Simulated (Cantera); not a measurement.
An adiabatic, constant-pressure homogeneous reactor starts with C₂H₄ : O₂ : N₂ = 1 : 3.3 : 12.4 (molar parts), equivalence ratio 0.91, at 1300 K and 1800000 Pa. Integrator tolerance rtol = 1e-08.

Cantera simulation using GRI-Mech 3.0 (53 species, 325 reactions); the numbers are that mechanism's predictions, not measurements. GRI-Mech 3.0 was tuned for natural gas; its chemistry of ethylene as a main component is partial and can be far from experiment. The pressure lies above the range GRI-Mech 3.0 was tuned for (to about 10 atm).

What does this change do: constant volume in place of constant pressure?


| quantity | before | after |
|---|---|---|
| time of steepest temperature rise | 0.122 ms | 0.120 ms |
| temperature at 0.300 s | 2894 K | 3149 K |
| equilibrium temperature | 2894 K | 3149 K |
| x(C₂H₄) at 0.300 s | <1e-12 (gas-phase equilibrium <1e-12) | <1e-12 (gas-phase equilibrium <1e-12) |
| x(O₂) at 0.300 s | 0.0241 (gas-phase equilibrium 0.0241) | 0.0256 (gas-phase equilibrium 0.0256) |
| x(CH₂) at 0.300 s | <1e-12 (gas-phase equilibrium <1e-12) | <1e-12 (gas-phase equilibrium <1e-12) |
| x(N₂O) at 0.300 s | 3.09e-6 (gas-phase equilibrium 3.09e-6) | 6.86e-6 (gas-phase equilibrium 6.86e-6) |
| x(H₂) at 0.300 s | 0.00498 (gas-phase equilibrium 0.00498) | 0.00674 (gas-phase equilibrium 0.00674) |
| x(NO) at 0.300 s | 0.0136 (gas-phase equilibrium 0.0136) | 0.0189 (gas-phase equilibrium 0.0189) |
| x(H₂O) at 0.300 s | 0.105 (gas-phase equilibrium 0.105) | 0.0995 (gas-phase equilibrium 0.0995) |
Above 3000 K some thermodynamic fits are extrapolated.

What does this change do: pressure from 1800000 Pa to 95000 Pa?


```
quantity                                                            before                                    after
---------------------------------  ---------------------------------------  ---------------------------------------
time of steepest temperature rise                                 0.122 ms                                 0.116 ms
temperature at 0.300 s                                              2894 K                                   2708 K
equilibrium temperature                                             2894 K                                   2708 K
x(C₂H₄) at 0.300 s                   <1e-12 (gas-phase equilibrium <1e-12)    <1e-12 (gas-phase equilibrium <1e-12)
x(O₂) at 0.300 s                     0.0241 (gas-phase equilibrium 0.0241)    0.0311 (gas-phase equilibrium 0.0311)
x(CH₂) at 0.300 s                    <1e-12 (gas-phase equilibrium <1e-12)    <1e-12 (gas-phase equilibrium <1e-12)
x(N₂O) at 0.300 s                  3.09e-6 (gas-phase equilibrium 3.09e-6)  6.08e-7 (gas-phase equilibrium 6.08e-7)
x(H₂) at 0.300 s                   0.00498 (gas-phase equilibrium 0.00498)  0.00847 (gas-phase equilibrium 0.00847)
x(NO) at 0.300 s                     0.0136 (gas-phase equilibrium 0.0136)    0.0118 (gas-phase equilibrium 0.0118)
x(H₂O) at 0.300 s                      0.105 (gas-phase equilibrium 0.105)    0.0959 (gas-phase equilibrium 0.0959)
```

What does this change do: initial temperature 1300 to 975 K?


| quantity | before | after |
|---|---|---|
| time of steepest temperature rise | 0.122 ms | 54.2 ms |
| temperature at 0.300 s | 2894 K | 2733 K |
| equilibrium temperature | 2894 K | 2733 K |
| x(C₂H₄) at 0.300 s | <1e-12 (gas-phase equilibrium <1e-12) | <1e-12 (gas-phase equilibrium <1e-12) |
| x(O₂) at 0.300 s | 0.0241 (gas-phase equilibrium 0.0241) | 0.0209 (gas-phase equilibrium 0.0209) |
| x(CH₂) at 0.300 s | <1e-12 (gas-phase equilibrium <1e-12) | <1e-12 (gas-phase equilibrium <1e-12) |
| x(N₂O) at 0.300 s | 3.09e-6 (gas-phase equilibrium 3.09e-6) | 2.31e-6 (gas-phase equilibrium 2.31e-6) |
| x(H₂) at 0.300 s | 0.00498 (gas-phase equilibrium 0.00498) | 0.00303 (gas-phase equilibrium 0.00303) |
| x(NO) at 0.300 s | 0.0136 (gas-phase equilibrium 0.0136) | 0.0102 (gas-phase equilibrium 0.0102) |
| x(H₂O) at 0.300 s | 0.105 (gas-phase equilibrium 0.105) | 0.111 (gas-phase equilibrium 0.111) |
Below about 1000 K GRI-Mech 3.0 lacks low-temperature oxidation paths.
